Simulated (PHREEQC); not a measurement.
Consider water at 25 °C with 5 mol NaOH and 0.038 mol Na2SO4 per kg of water. It is in equilibrium with CO2 at log p = 0 (atm). Otherwise closed; pH follows from the charge balance.

All values are PHREEQC results (Pitzer model, pitzer.dat), not measurements.

Give the saturation index SI = log(IAP/K) of Mirabilite (Na2SO4:10H2O), Trona (Na3H(CO3)2:2H2O), Natron (Na2CO3:10H2O), Thenardite (Na2SO4), Nahcolite (NaHCO3), before anything precipitates. Which could form?

Mirabilite -2.07; Trona -0.52; Natron -1.48; Thenardite -2.50; Nahcolite +0.74. Supersaturated: Nahcolite. (pH 7.72.)

In brines, pH and single-ion activities rest on the MacInnes convention.

A positive SI says that a solid can form, not how fast.
